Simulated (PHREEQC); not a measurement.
PHREEQC input (ion-association model, phreeqc.dat):

```
SOLUTION 1
  temp 41
  units mmol/kgw
  pH 7 charge
  P 1.7
  Na 1.776
  S(6) 0.038
END
```

Output (species under 1e-12 mol/kgw left out):

```
Initial solution 1.

-----------------------------Solution composition------------------------------

	Elements           Molality       Moles

	Na                1.776e-03   1.776e-03
	P                 1.700e-03   1.700e-03
	S(6)              3.800e-05   3.800e-05

----------------------------Description of solution----------------------------

                                       pH  =   5.002      Charge balance
                                       pe  =   4.000
    Specific Conductance (µS/cm,  41°C)  = 205
                        Density (g/cm³)  =   0.99198
                               Volume (L)  =   1.00830
                        Activity of water  =   1.000
                 Ionic strength (mol/kgw)  =   1.837e-03
                       Mass of water (kg)  =   1.000e+00
                 Total alkalinity (eq/kg)  =   4.434e-19
                       Temperature (°C)  =  41.00
                  Electrical balance (eq)  =   1.148e-14
 Percent error, 100*(Cat-|An|)/(Cat+|An|)  =   0.00
                               Iterations  =   9
                                  Total H  = 1.110158e+02
                                  Total O  = 5.551317e+01

----------------------------Distribution of species----------------------------

                                               Log       Log       Log    mole V
   Species          Molality    Activity  Molality  Activity     Gamma  cm³/mol

   H+              1.042e-05   9.947e-06    -4.982    -5.002    -0.020      0.00
   OH-             3.301e-09   3.142e-09    -8.481    -8.503    -0.021     -3.77
   H2O             5.551e+01   9.999e-01     1.744    -0.000     0.000     18.16
Na            1.776e-03
   Na+             1.776e-03   1.691e-03    -2.751    -2.772    -0.021     -0.78
   NaSO4-          3.038e-07   2.895e-07    -6.517    -6.538    -0.021     13.06
   NaHPO4-         3.774e-08   3.597e-08    -7.423    -7.444    -0.021     33.16
P             1.700e-03
   H2PO4-          1.684e-03   1.605e-03    -2.774    -2.795    -0.021     32.81
   HPO4-2          1.324e-05   1.091e-05    -4.878    -4.962    -0.084      6.04
   H3PO4           2.816e-06   2.817e-06    -5.550    -5.550     0.000     48.11
   NaHPO4-         3.774e-08   3.597e-08    -7.423    -7.444    -0.021     33.16
   PO4-3           1.041e-12   6.695e-13   -11.983   -12.174    -0.192    -24.79
S(6)          3.800e-05
   SO4-2           3.765e-05   3.102e-05    -4.424    -4.508    -0.084     15.87
   NaSO4-          3.038e-07   2.895e-07    -6.517    -6.538    -0.021     13.06
   HSO4-           4.562e-08   4.344e-08    -7.341    -7.362    -0.021     41.05

------------------------------Saturation indices-------------------------------

  Phase               SI** log IAP   log K(314 K,   1 atm)

  H2(g)           -18.09    -21.22   -3.13  H2
  H2O(g)           -1.12     -0.00    1.12  H2O
  O2(g)           -42.05    -45.04   -2.99  O2

**For a gas, SI = log10(fugacity). Fugacity = pressure * phi / 1 atm.
  For ideal gases, phi = 1.
```

Precipitation was switched off in this run. Constants without temperature data keep their 25 °C values here. Rows of some solids may be left out of the saturation table. The pe isn't typed and stays at its default of 4, so the indices of metals, sulfur and redox gases mean little. Solids whose constants lack an enthalpy keep their 25 °C log K in the table.
